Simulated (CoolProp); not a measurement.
A single-stage vapour-compression cycle with the fluid: evaporating at 313.15 K (dew point), condensing at 352.15 K (bubble point), superheat 2 K, subcooling 5 K, compressor efficiency 0.75, no pressure losses. The same conditions are run with several fluids, on thermodynamics alone (safety and materials aside).

The numbers come from the reference Helmholtz-energy equation of state of each fluid (R245ca: Zhou 2016; R1336mzz(Z): McLinden 2020; R123: Younglove 1994; dimethyl carbonate: Zhou 2011; ethanol: Schroeder 2014; diethyl ether: Thol 2014) in CoolProp.

| fluid | cooling COP | pressure ratio | discharge temperature (K) | refrigerating effect (kJ/kg) | volumetric capacity (kJ/m³) |
|---|---|---|---|---|---|
| R245ca | 5.17 | ___ | 352.1 | 149 | 1400 |
| R1336mzz(Z) | 5.09 | 3.27 | 352.1 | 119 | 1020 |
| R123 | 5.28 | ___ | 356.2 | 130 | 1240 |
| dimethyl carbonate | 5.55 | ___ | 365.0 | ___ | 181 |
| ethanol | 5.57 | ___ | 406.7 | 814 | 258 |
| diethyl ether | 5.23 | ___ | 352.2 | 273 | 1000 |

Q: Some entries are withheld; supply them.

A: 
- R245ca, pressure ratio: 3.21
- R123, pressure ratio: 3.09
- dimethyl carbonate, pressure ratio: 4.68
- dimethyl carbonate, refrigerating effect (kJ/kg): 348
- ethanol, pressure ratio: 5.80
- diethyl ether, pressure ratio: 3.19

The compression ends wet for: R245ca; R1336mzz(Z); diethyl ether.
